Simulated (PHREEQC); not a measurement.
Synthetic water in mmol/kgw, 25 °C, pH 2.95, pe 11.4: Na 3.23; K 1.28; Ca 3.69; Mg 1.21; Cl 1.68; S(6) 8.84; Mn(2) 0.17; Al 0.0747; O(0) (counted as O atoms) 0.463; Fe(3) 1.23; Cu(2) 0.15; N(5) 0.0152.

Cl is adjusted to close the charge balance.
Valence states are taken as typed.

The numbers come from PHREEQC with the ion-association model, phreeqc.dat.

### Question
Give the saturation index SI = log(IAP/K) of Jarosite-K (KFe3(SO4)2(OH)6), Gypsum (CaSO4:2H2O), Fe(OH)3(a) (Fe(OH)3), Gibbsite (Al(OH)3), Hematite (Fe2O3), Goethite (FeOOH), before anything precipitates. Which could form?

### Answer
Jarosite-K +4.88; Gypsum -0.71; Fe(OH)3(a) -0.74; Gibbsite -4.60; Hematite +12.32; Goethite +5.15. Supersaturated: Jarosite-K, Hematite, Goethite. (pH 2.95.)
